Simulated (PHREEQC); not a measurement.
Predominance of Al at 40 °C: total Al 2e-06 mol/kgw, in an inert sodium salt; pH is set by adding NaOH or an inert acid, and the ionic strength runs from 0.10 to 0.15 mol/kgw over the map. No CO2 enters from the air. The second axis is log10 of total F in mol/kgw; Al is present as Al, under 0.21 atm of O2. The run lets Gibbsite precipitate or redissolve, and no other solid.  Each point names the form that holds most of the Al.

Model: ion-association model, wateq4f.dat, run in PHREEQC.

```
log total F | pH from 2 to 12 in steps of 0.62
  -2.6 | D D D D D D D D D B A A A A A A A
  -3.1 | E D D D D D D D B B A A A A A A A
  -3.6 | E E E D D D D B B B A A A A A A A
  -4.1 | F E E E E E E B B B A A A A A A A
  -4.6 | F F E E E E B B B B A A A A A A A
  -5.1 | F F F F F F B B B B A A A A A A A
  -5.6 | C F F F F B B B B B A A A A A A A
  -6.1 | C C C C C B B B B B A A A A A A A
  -6.6 | C C C C C B B B B B A A A A A A A
  -7.1 | C C C C C B B B B B A A A A A A A
  -7.6 | C C C C C B B B B B A A A A A A A
  -8.1 | C C C C C B B B B B A A A A A A A
  -8.6 | C C C C C B B B B B A A A A A A A
```

Key: A = Al(OH)4-, B = Gibbsite (solid), C = Al+3, D = AlF3 (aq), E = AlF2+, F = AlF+2.

Phases and species missing from the database can't appear, and slow reactions may keep a real system off this map. Constants without temperature data keep their 25 °C values here. Fluoro complexes past AlF4- and FeF3 are missing from the database.
